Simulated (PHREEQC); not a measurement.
NaOH is added in steps, without added water, to 1 kg of water holding 0.065 mol/kgw HCl, 0.00024 mol/kgw AlCl3 and 0.026 mol/kgw MgCl2, at 65 °C. O2 is buffered at 0.21 atm. CO2 from the air is kept out. Solids allowed: Brucite, Al(OH)3(a), Halite. Others were left out.

Base run: PHREEQC, ion-association model, wateq4f.dat. Each further column changes one thing. The table gives pH.

| NaOH added (mol) | base | AlCl3 from 0.00024 to 0.0012 mol/kgw | temperature from 65 to 20 °C | HCl from 0.065 to 0.0585 mol/kgw | no solid may form |
|---|---|---|---|---|---|
| 0 | 1.28 | 1.29 | 1.28 | 1.33 | 1.28 |
| 0.013 | 1.38 | 1.38 | 1.37 | 1.44 | 1.38 |
| 0.026 | 1.51 | 1.51 | 1.50 | 1.58 | 1.51 |
| 0.039 | 1.68 | 1.68 | 1.68 | 1.81 | 1.68 |
| 0.052 | 1.98 | 1.98 | 1.98 | 2.28 | 1.98 |
| 0.065 | 3.99 | 3.65 | 4.60 | 8.29 | 3.99 |
| 0.078 | 8.33 | 8.31 | 9.65 | 8.36 | 10.17 |
| 0.091 | 8.41 | 8.38 | 9.74 | 8.46 | 10.68 |
| 0.104 | 8.55 | 8.50 | 9.88 | 8.68 | 11.01 |
| 0.117 | 9.09 | 8.78 | 10.41 | 10.53 | 11.23 |
| 0.13 | 10.86 | 10.70 | 12.12 | 11.05 | 11.38 |

Constants without temperature data keep their 25 °C values here.  In at least one series the solution becomes supersaturated in solids that the run did not let form, among them Brucite.
